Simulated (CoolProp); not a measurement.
Acetone at 341.1 K and 0.0154 MPa is throttled through a valve to 0.00781 MPa with no heat exchange. Each further row changes one setting.

Model: reference Helmholtz-energy equation of state, Lemmon 2006, in CoolProp. It is a short technical equation, of lower accuracy than the large ones.

```tsv
case	temperature change (K)	final density (kg/m³)
as stated	[?]	0.161
outlet pressure 0.00234 MPa	[?]	[?]
outlet pressure 0.0102 MPa	[?]	[?]
```

Complete the blanks.


- as stated, temperature change (K): -0.5
- outlet pressure 0.00234 MPa, temperature change (K): -0.9
- outlet pressure 0.00234 MPa, final density (kg/m³): 0.0481
- outlet pressure 0.0102 MPa, temperature change (K): -0.3
- outlet pressure 0.0102 MPa, final density (kg/m³): 0.210
